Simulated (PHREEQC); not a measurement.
30 mol of Barite (BaSO4) is brought to equilibrium with 1 kg of water, at 56 °C and several pressures. No CO2 enters from the air. Only these solids could form: Barite.

Base run: PHREEQC, Pitzer model, pitzer.dat. Each further column changes one thing. The table gives dissolved Ba (mol/kgw).

| P (atm) | base | temperature from 56 to 15 °C | temperature from 56 to 90 °C |
|---|---|---|---|
| 1 | 1.64e-5 | 1.10e-5 | 1.90e-5 |
| 50 | 1.71e-5 | ? | 1.98e-5 |
| 100 | 1.79e-5 | 1.23e-5 | 2.06e-5 |
| 200 | 1.95e-5 | 1.35e-5 | 2.24e-5 |
| 300 | 2.12e-5 | ? | 2.44e-5 |
| 400 | 2.30e-5 | ? | 2.64e-5 |
| 500 | 2.49e-5 | 1.72e-5 | 2.86e-5 |
| 600 | 2.68e-5 | 1.84e-5 | 3.09e-5 |
| 800 | 3.09e-5 | ? | 3.59e-5 |
| 1000 | 3.54e-5 | 2.24e-5 | 4.16e-5 |

Some entries are withheld; supply them.


- 50, temperature from 56 to 15 °C: 1.16e-5
- 300, temperature from 56 to 15 °C: 1.48e-5
- 400, temperature from 56 to 15 °C: 1.60e-5
- 800, temperature from 56 to 15 °C: 2.05e-5

Constants without temperature data keep their 25 °C values here.
